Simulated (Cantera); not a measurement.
Cantera run:

```python
import numpy as np
import cantera as ct

gas_names = """
    Electron C C+ C- CCL CCLF3 CCL2 CCL2F2 CCL3 CCL3F CCL4 CF CF+ CF2 CF2+ CF3 CF3+ CF4 CH CH+ CHCL
    CHCLF2 CHCL2F CHCL3 CHF3 CH2 CH2CLF CH2CL2 CH2F2 CH3 CH3CL CH3F CH4 C2 C2+ C2- C2CL2 C2CL4 C2CL6
    C2F2 C2F4 C2H C2HCL C2HF C2H2,acetylene C2H2,vinylidene C2H3,vinyl C2H4 C2H5 C2H6 C3 C3H3,propargyl
    C3H4,allene C3H4,propyne C3H4,cyclo- C3H5,allyl C3H6,propylene C3H6,cyclo- C3H7,n-propyl
    C3H7,i-propyl C3H8 C4 C4H2 C4H4,1,3-cyclo- C4H6,butadiene C4H6,2-butyne C4H6,cyclo- C4H8,1-butene
    C4H8,cis2-buten C4H8,tr2-butene C4H8,isobutene C4H8,cyclo- C4H9,n-butyl C4H9,i-butyl C4H9,s-butyl
    C4H9,t-butyl C4H10,isobutane C4H10,n-butane C5 C5H6,1,3cyclo- C5H8,cyclo- C5H10,1-pentene
    C5H10,cyclo- C5H11,pentyl C5H11,t-pentyl C5H12,n-pentane C5H12,i-pentane CH3C(CH3)2CH3 C6H2
    C6H5,phenyl C6H6 C6H10,cyclo- C6H12,1-hexene C6H12,cyclo- C6H13,n-hexyl C7H7,benzyl C7H8
    C7H14,1-heptene C7H15,n-heptyl C7H16,n-heptane C8H8,styrene C8H10,ethylbenz C8H16,1-octene
    C8H17,n-octyl C8H18,isooctane C8H18,n-octane C9H19,n-nonyl C10H8,naphthale C10H21,n-decyl
    C12H9,o-bipheny C12H10,bipheny CL CL+ CL- CLF CLF3 CL2 F F+ F- F2 H H+ H- HCL HF H2 H2+ H2- H2F2
    H3F3 H4F4 H5F5 H6F6 H7F7
""".split()
cond_names = """
    C(gr) C6H6(L) C7H8(L) C8H18(L),n-octa
""".split()


def load(file, names, dense=False):
    # The tables refer to 1 bar. Condensed volumes are neglected.
    table = {s.name: s for s in ct.Species.list_from_file(file)}
    out = []
    for n in names:
        d = dict(table[n].input_data)
        d["thermo"] = dict(d["thermo"], **{"reference-pressure": 1e5})
        if dense:
            d["equation-of-state"] = {"model": "constant-volume", "density": "1e6 g/cm^3"}
        out.append(ct.Species.from_dict(d))
    return out


gas = ct.Solution(thermo="ideal-gas", species=load("nasa_gas.yaml", gas_names))
cond = {s.name: ct.Solution(thermo="fixed-stoichiometry", species=[s], name=s.name)
        for s in load("nasa_condensed.yaml", cond_names, dense=True)}
atoms = {
    'CHF3': {'C': 1, 'H': 1, 'F': 3},
    'HCl': {'H': 1, 'CL': 1},
    'H2': {'H': 2},
}
top_T = {'C(gr)': 4500}  # K; cautious upper limits of use, not melting points


def equilibrate(T, P, feed):
    n = {}
    for name, mol in feed.items():
        for a, k in atoms[name].items():
            n[a] = n.get(a, 0.0) + k * mol
    gas.TPX = T, P, n
    mass = sum(n.values()) * gas.mean_molecular_weight
    gas.equilibrate("TP")
    valid = [c for c in cond.values() if c.min_temp <= T <= top_T.get(c.name, c.max_temp)]
    mix = ct.Mixture([(gas, mass / gas.mean_molecular_weight)] + [(c, 0.0) for c in valid])
    mix.T, mix.P = T, P
    mix.equilibrate("TP", solver="vcs", rtol=1e-11, max_steps=5000)
    return mix


results = []
feed = {'CHF3': 1, 'HCl': 0.97, 'H2': 0.08}  # mol
P = 26000  # Pa
for T in [2000, 2250, 2500, 2750, 3000, 3250, 3500, 3750, 4000, 4250, 4500, 4750, 5000]:
    mix = equilibrate(T, P, feed)
    results.append((T, P, feed, dict(zip(mix.species_names, mix.species_moles))))

top = {s: max(r[3][s] / sum(r[3][g] for g in gas_names) for r in results) for s in gas_names}
cols = sorted((s for s in top if top[s] > 1e-06), key=lambda s: -top[s])[:7]
seen = [c for c in cond_names if any(r[3].get(c, 0) > 1e-12 for r in results)]
print("log10 of partial pressures in bar; condensed amounts in mol")
print(f"{'T/K':>10s}" + "".join(f"{s[:9]:>10s}" for s in cols + seen))
for T, P, feed, n in results:
    ng = sum(n[g] for g in gas_names)
    print(f"{T:10.4g}" + "".join(f"{np.log10(max(n[s] / ng * P / 1e5, 1e-99)):10.3f}" for s in cols)
          + "".join(f"{n.get(c, 0):10.4g}" for c in seen))
```

Result:

```
log10 of partial pressures in bar; condensed amounts in mol
       T/K        HF         F         H        CL         C       CF4       CF2     C(gr)
      2000    -0.785    -3.374    -6.375    -1.252   -10.517    -1.709    -2.807    0.7361
      2250    -0.792    -2.499    -5.545    -1.171    -8.439    -1.890    -2.102    0.7241
      2500    -0.813    -1.899    -4.794    -1.169    -6.779    -2.433    -1.741    0.6872
      2750    -0.833    -1.575    -4.010    -1.183    -5.423    -3.551    -1.787    0.7331
      3000    -0.850    -1.413    -3.249    -1.199    -4.295    -4.913    -2.044    0.7822
      3250    -0.879    -1.344    -2.549    -1.221    -3.342    -6.340    -2.401    0.6047
      3500    -0.953    -1.290    -1.991    -1.263    -2.652    -7.709    -2.845         0
      3750    -1.060    -1.187    -1.606    -1.295    -2.238    -8.856    -3.304         0
      4000    -1.245    -1.095    -1.361    -1.338    -1.915    -9.889    -3.741         0
      4250    -1.508    -1.031    -1.227    -1.382    -1.686   -10.925    -4.217         0
      4500    -1.818    -0.995    -1.162    -1.415    -1.552   -11.999    -4.752         0
      4750    -2.139    -0.977    -1.133    -1.433    -1.488   -13.073    -5.316         0
      5000    -2.449    -0.968    -1.121    -1.441    -1.461   -14.099    -5.869         0
```

Equilibrium computed with Cantera from the NASA thermochemical tables; the gas is ideal and each condensed phase is pure. The tables' values for CCl are old estimates; treat these amounts as uncertain. Gases not in the tables: C2F6 and larger saturated fluorocarbons.
